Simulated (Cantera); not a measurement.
Adiabatic ignition

An adiabatic, constant-volume homogeneous reactor starts with CH4 : H2 : O2 : N2 : H2O = 2.1 : 0.36 : 1.98 : 7.45 : 0.23 (molar parts), at 1700 K and 0.987 atm.

Cantera simulation using GRI-Mech 3.0 (53 species, 325 reactions); the numbers are that mechanism's predictions, not measurements.

| t (s) | T (K) | P (bar) | x CH4 | x H2 | x O2 | x HCO | x H2O2 | x CH2O | x H |
|---|---|---|---|---|---|---|---|---|---|
| 5.00e-6 | 1700 | 1.000 | 0.173 | 0.0297 | 0.163 | 6.09e-11 | 1.94e-7 | 9.92e-7 | 6.87e-7 |
| 1.35e-5 | 1700 | 1.000 | 0.173 | 0.0297 | 0.163 | 9.18e-10 | 4.80e-7 | 9.44e-6 | 1.46e-6 |
| 3.62e-5 | 1699 | 1.000 | 0.173 | 0.0297 | 0.163 | 2.65e-8 | 7.23e-7 | 0.000104 | 5.13e-6 |
| 9.76e-5 | 1716 | 1.01 | 0.166 | 0.0309 | 0.159 | 1.61e-6 | 2.93e-6 | 0.00131 | 3.41e-5 |
| 0.000263 | 2799 | 1.97 | 3.89e-10 | 0.191 | 6.21e-5 | 5.55e-7 | 1.60e-8 | 2.27e-8 | 0.0197 |
| 0.000707 | 2769 | 1.96 | 3.29e-11 | 0.190 | 8.46e-5 | 5.86e-7 | 1.92e-8 | 1.97e-8 | 0.0230 |
| 0.00190 | 2769 | 1.96 | 3.28e-11 | 0.190 | 8.48e-5 | 5.87e-7 | 1.93e-8 | 1.97e-8 | 0.0230 |
| 0.00512 | 2769 | 1.96 | 3.28e-11 | 0.190 | 8.48e-5 | 5.87e-7 | 1.93e-8 | 1.97e-8 | 0.0230 |
| 0.0138 | 2769 | 1.96 | 3.28e-11 | 0.190 | 8.48e-5 | 5.87e-7 | 1.93e-8 | 1.97e-8 | 0.0230 |
| 0.0371 | 2769 | 1.96 | 3.28e-11 | 0.190 | 8.48e-5 | 5.87e-7 | 1.93e-8 | 1.97e-8 | 0.0230 |
| 0.100 | 2769 | 1.96 | 3.28e-11 | 0.190 | 8.48e-5 | 5.87e-7 | 1.93e-8 | 1.97e-8 | 0.0230 |
x: mole fraction; the columns are a selection and need not sum to one.

- time of steepest temperature rise: 0.172 ms
- temperature at 0.100 s: 2769 K
- equilibrium temperature: 2769 K
- x(CH4) at 0.100 s: 3.28e-11 (gas-phase equilibrium 3.68e-11)
- x(H2) at 0.100 s: 0.190 (gas-phase equilibrium 0.190)
- x(O2) at 0.100 s: 8.48e-5 (gas-phase equilibrium 8.48e-5)
